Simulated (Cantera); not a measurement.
Cantera with NASA thermochemical tables; ideal gases at 1 bar, condensed phases pure. Values are per mole of reaction as written; species without (g) are pure solids or liquids, kept so even where they would boil at 1 bar.

Fe + 2 FeCl₃ ⇌ 3 FeCl₂(g)

```json
[
 {"T (K)": "300", "ΔH° (kJ)": "375.7", "ΔS° (J/K)": "585.6", "ΔG° (kJ)": "200.0", "log10 K": "-34.83", "condensed phases": "Fe(α), FeCl₃(s)"},
 {"T (K)": "373", "ΔH° (kJ)": "372.0", "ΔS° (J/K)": "574.6", "ΔG° (kJ)": "157.7", "log10 K": "-22.08", "condensed phases": "Fe(α), FeCl₃(s)"},
 {"T (K)": "473", "ΔH° (kJ)": "…", "ΔS° (J/K)": "…", "ΔG° (kJ)": "…", "log10 K": "…", "condensed phases": "Fe(α), FeCl₃(s)"},
 {"T (K)": "573", "ΔH° (kJ)": "…", "ΔS° (J/K)": "…", "ΔG° (kJ)": "…", "log10 K": "…", "condensed phases": "Fe(α), FeCl₃(s)"},
 {"T (K)": "673", "ΔH° (kJ)": "…", "ΔS° (J/K)": "…", "ΔG° (kJ)": "…", "log10 K": "…", "condensed phases": "Fe(α), FeCl₃(l)"},
 {"T (K)": "773", "ΔH° (kJ)": "246.5", "ΔS° (J/K)": "356.7", "ΔG° (kJ)": "-29.2", "log10 K": "1.97", "condensed phases": "Fe(α), FeCl₃(l)"},
 {"T (K)": "873", "ΔH° (kJ)": "234.4", "ΔS° (J/K)": "342.0", "ΔG° (kJ)": "-64.1", "log10 K": "3.84", "condensed phases": "Fe(α), FeCl₃(l)"},
 {"T (K)": "973", "ΔH° (kJ)": "221.8", "ΔS° (J/K)": "328.3", "ΔG° (kJ)": "-97.6", "log10 K": "5.24", "condensed phases": "Fe(α), FeCl₃(l)"},
 {"T (K)": "1073", "ΔH° (kJ)": "207.4", "ΔS° (J/K)": "314.2", "ΔG° (kJ)": "-129.8", "log10 K": "6.32", "condensed phases": "Fe(α), FeCl₃(l)"}
]
```

Some entries are withheld; supply them.


- 473, ΔH° (kJ): 365.1
- 473, ΔS° (J/K): 558.3
- 473, ΔG° (kJ): 101.0
- 473, log10 K: -11.16
- 573, ΔH° (kJ): 356.1
- 573, ΔS° (J/K): 541.0
- 573, ΔG° (kJ): 46.1
- 573, log10 K: -4.20
- 673, ΔH° (kJ): 258.3
- 673, ΔS° (J/K): 373.0
- 673, ΔG° (kJ): 7.3
- 673, log10 K: -0.56
